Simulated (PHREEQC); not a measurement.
PHREEQC input (ion-association model, wateq4f.dat):

```
SOLUTION 1
  temp 20
  units mol/kgw
  pH 7 charge
  Cl 0.008794
  Fe(3) 0.0029
  Ni 4.7e-05
  S(6) 0.26
END
```

Output (species under 1e-08 mol/kgw left out):

```
Initial solution 1.

-----------------------------Solution composition------------------------------

	Elements           Molality       Moles

	Cl                8.794e-03   8.794e-03
	Fe(3)             2.900e-03   2.900e-03
	Ni                4.700e-05   4.700e-05
	S(6)              2.600e-01   2.600e-01

----------------------------Description of solution----------------------------

                                       pH  =   0.640      Charge balance
                                       pe  =   4.000
                        Activity of water  =   0.990
                 Ionic strength (mol/kgw)  =   3.320e-01
                       Mass of water (kg)  =   1.000e+00
                 Total alkalinity (eq/kg)  =  -5.258e-01
                       Temperature (°C)  =  20.00
                  Electrical balance (eq)  =   7.703e-12
 Percent error, 100*(Cat-|An|)/(Cat+|An|)  =   0.00
                               Iterations  =  18
                                  Total H  = 1.115324e+02
                                  Total O  = 5.654622e+01

----------------------------Distribution of species----------------------------

                                               Log       Log       Log    mole V
   Species          Molality    Activity  Molality  Activity     Gamma  cm³/mol

   H+              2.935e-01   2.289e-01    -0.532    -0.640    -0.108      0.00
   H2O             5.551e+01   9.904e-01     1.744    -0.004     0.000     18.05
Cl            8.794e-03
   Cl-             8.788e-03   5.935e-03    -2.056    -2.227    -0.170     (0)
   FeCl+2          5.885e-06   1.480e-06    -5.230    -5.830    -0.600     (0)
   NiCl+           1.978e-07   1.451e-07    -6.704    -6.838    -0.135     (0)
   FeCl2+          6.281e-08   4.608e-08    -7.202    -7.336    -0.135     (0)
Fe(3)         2.900e-03
   FeHSO4+2        1.582e-03   4.584e-04    -2.801    -3.339    -0.538     (0)
   FeSO4+          1.050e-03   7.436e-04    -2.979    -3.129    -0.150     (0)
   Fe(SO4)2-       1.701e-04   1.248e-04    -3.769    -3.904    -0.135     (0)
   Fe+3            9.086e-05   9.699e-06    -4.042    -5.013    -0.972     (0)
   FeCl+2          5.885e-06   1.480e-06    -5.230    -5.830    -0.600     (0)
   FeOH+2          7.989e-07   2.009e-07    -6.097    -6.697    -0.600     (0)
   FeCl2+          6.281e-08   4.608e-08    -7.202    -7.336    -0.135     (0)
Ni            4.700e-05
   Ni+2            3.361e-05   9.736e-06    -4.474    -5.012    -0.538     (0)
   NiSO4           1.317e-05   1.422e-05    -4.880    -4.847     0.033     (0)
   NiCl+           1.978e-07   1.451e-07    -6.704    -6.838    -0.135     (0)
   Ni(SO4)2-2      2.155e-08   6.242e-09    -7.667    -8.205    -0.538     (0)
S(6)          2.600e-01
   HSO4-           2.249e-01   1.565e-01    -0.648    -0.806    -0.158     (0)
   SO4-2           3.209e-02   7.825e-03    -1.494    -2.107    -0.613     (0)
   FeHSO4+2        1.582e-03   4.584e-04    -2.801    -3.339    -0.538     (0)
   FeSO4+          1.050e-03   7.436e-04    -2.979    -3.129    -0.150     (0)
   Fe(SO4)2-       1.701e-04   1.248e-04    -3.769    -3.904    -0.135     (0)
   NiSO4           1.317e-05   1.422e-05    -4.880    -4.847     0.033     (0)
   Ni(SO4)2-2      2.155e-08   6.242e-09    -7.667    -8.205    -0.538     (0)

------------------------------Saturation indices-------------------------------

  Phase               SI** log IAP   log K(293 K,   1 atm)

  Bunsenite       -16.48     -3.74   12.75  NiO
  Fe(OH)2.7Cl.3    -0.92     -3.96   -3.04  Fe(OH)2.7Cl0.3
  Fe(OH)3(a)       -8.00     -3.10    4.89  Fe(OH)3
  Goethite         -2.28     -3.10   -0.82  FeOOH
  H2(g)            -9.28    -12.41   -3.13  H2
  H2O(g)           -1.65     -0.00    1.64  H2O
  Hematite         -2.57     -6.20   -3.62  Fe2O3
  JarositeH       -11.38    -16.08   -4.70  (H3O)Fe3(SO4)2(OH)6
  Maghemite       -12.58     -6.20    6.39  Fe2O3
  Morenosite       -4.75     -7.15   -2.40  NiSO4:7H2O
  Ni(OH)2         -14.16     -3.74   10.42  Ni(OH)2
  Ni4(OH)6SO4     -50.34    -18.34   32.00  Ni4(OH)6SO4
  O2(g)           -66.36    -69.21   -2.85  O2
  Retgersite       -5.09     -7.14   -2.05  NiSO4:6H2O

**For a gas, SI = log10(fugacity). Fugacity = pressure * phi / 1 atm.
  For ideal gases, phi = 1.
```

This is a speciation only: nothing precipitates in the calculation. Species that the database lacks are ignored. Rows of some solids may be left out of the saturation table. The pe isn't typed and stays at its default of 4, so the indices of metals, sulfur and redox gases mean little.
